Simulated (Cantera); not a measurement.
# Adiabatic ignition

An adiabatic, constant-volume homogeneous reactor starts with 1.37 % C2H4, 9.76 % O2, 83.9 % N2, 4.92 % H2O, at 1475 K and 12.0 bar.

Model: GRI-Mech 3.0 (53 species, 325 reactions), integrated in Cantera. GRI-Mech 3.0 was tuned for natural gas; its chemistry of ethylene as a main component is partial and can be far from experiment. The pressure lies above the range GRI-Mech 3.0 was tuned for (to about 10 atm).

```
t (s)     T (K)  P (bar)    x C2H4    x O2   x H2O      x OH   x H2O2  x CH2CO
--------  -----  -------  --------  ------  ------  --------  -------  -------
5.00e-6    1475     12.0    0.0137  0.0976  0.0492   5.36e-7  2.45e-8  2.90e-6
1.75e-5    1919     15.8  3.72e-10  0.0631  0.0734   0.00277  1.07e-6  2.14e-6
6.15e-5    2087     17.0    <1e-12  0.0565  0.0758   0.00118  2.23e-7   <1e-12
0.000215   2092     17.0    <1e-12  0.0564  0.0760  0.000975  1.85e-7   <1e-12
0.000755   2092     17.0    <1e-12  0.0564  0.0760  0.000975  1.85e-7   <1e-12
0.00265    2092     17.0    <1e-12  0.0563  0.0760  0.000975  1.85e-7   <1e-12
0.00928    2092     17.0    <1e-12  0.0563  0.0760  0.000972  1.85e-7   <1e-12
0.0325     2090     17.0    <1e-12  0.0560  0.0760  0.000966  1.83e-7   <1e-12
0.114      2086     17.0    <1e-12  0.0553  0.0760  0.000946  1.80e-7   <1e-12
0.400      2080     16.9    <1e-12  0.0543  0.0760  0.000915  1.74e-7   <1e-12
```
x: mole fraction; the columns are a selection and need not sum to one.

The time of steepest temperature rise comes out as 13.4 µs and the temperature at 0.400 s comes out as 2080 K. The equilibrium temperature comes out as 2078 K and the x(C2H4) at 0.400 s comes out as <1e-12 (gas-phase equilibrium <1e-12). The x(O2) at 0.400 s is 0.0543 (gas-phase equilibrium 0.0539). The x(H2O) at 0.400 s is 0.0760 (gas-phase equilibrium 0.0760).
